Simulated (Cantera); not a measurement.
Stirred combustor or abatement burner

A perfectly stirred reactor is fed with 3.08 % C₂H₆, 9.79 % O₂, 87.1 % N₂, equivalence ratio 1.1, at 1000000 Pa; it is adiabatic with a 450 K inlet, and is followed from long to short residence time, starting on the burning branch (τ in s: 0.1, 0.052, 0.026, 0.013, 0.0063, 0.0031, 0.0016, 0.00077, 0.00038, 0.00019, 9.5e-05, 4.7e-05, 2.3e-05).

Model: GRI-Mech 3.0 (53 species, 325 reactions), integrated in Cantera.

```tsv
τ (s)	T (K)	x C₂H₆	x O₂	x H₂	x CH₂CO	x CH₂O	x NO₂	x OH
0.10	1544	1.58e-5	0.000779	0.00554	1.87e-5	5.24e-6	1.14e-9	6.68e-6
0.052	1540	2.21e-5	0.00105	0.00549	2.29e-5	6.99e-6	1.78e-9	9.40e-6
0.026	1534	3.25e-5	0.00150	0.00541	2.83e-5	9.89e-6	2.76e-9	1.31e-5
0.013	1524	4.99e-5	0.00222	0.00530	3.69e-5	1.48e-5	4.01e-9	1.77e-5
0.0063	1505	8.47e-5	0.00358	0.00517	5.56e-5	2.47e-5	5.19e-9	2.25e-5
0.0031	1460	0.000178	0.00679	0.00513	0.000113	5.28e-5	4.80e-9	2.35e-5
0.0016	450	0.0308	0.0979	<1e-12	<1e-12	<1e-12	<1e-12	<1e-12
0.00077	450	0.0308	0.0979	<1e-12	<1e-12	<1e-12	<1e-12	<1e-12
0.00038	450	0.0308	0.0979	<1e-12	<1e-12	<1e-12	<1e-12	<1e-12
0.00019	450	0.0308	0.0979	<1e-12	<1e-12	<1e-12	<1e-12	<1e-12
9.5e-5	450	0.0308	0.0979	<1e-12	<1e-12	<1e-12	<1e-12	<1e-12
4.7e-5	450	0.0308	0.0979	<1e-12	<1e-12	<1e-12	<1e-12	<1e-12
2.3e-5	450	0.0308	0.0979	<1e-12	<1e-12	<1e-12	<1e-12	<1e-12
```
x: mole fraction; the columns are a selection and need not sum to one.
